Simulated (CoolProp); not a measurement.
A single-stage vapour-compression cycle with the fluid: evaporating at 240.15 K (dew point), condensing at 292.15 K (bubble point), superheat 2 K, subcooling 8 K, compressor efficiency 0.65, no pressure losses. The same conditions are run with several fluids, on thermodynamics alone (safety and materials aside).

Values from CoolProp's reference Helmholtz-energy equation of state of each fluid (R124: de Vries 1995; n-butane: Bücker 2006; CH2F2 (R32): Tillner-Roth 1997; R22: Kamei 1995; R1123: Akasaka 2020; R13: Platzer 1990). The equations of Platzer and Polt are older, rougher fits.

Task: Rank R124, n-butane, CH2F2 (R32), R22, R1123, R13 by cooling COP, highest first.

Result: n-butane (2.61), R124 (2.56), R22 (2.54), CH2F2 (R32) (2.45), R1123 (2.37), R13 (2.00)

| fluid | pressure ratio | discharge temperature (K) | refrigerating effect (kJ/kg) | volumetric capacity (kJ/m³) |
|---|---|---|---|---|
| R124 | 8.27 | 319.3 | 130 | 344 |
| n-butane | 8.28 | 320.1 | 316 | 225 |
| CH2F2 (R32) | 5.95 | 385.3 | 287 | 1930 |
| R22 | 6.14 | 358.0 | 179 | 1160 |
| R1123 | 5.10 | 329.4 | 142 | 2270 |
| R13 | 4.07 | 322.1 | 72.0 | 3390 |
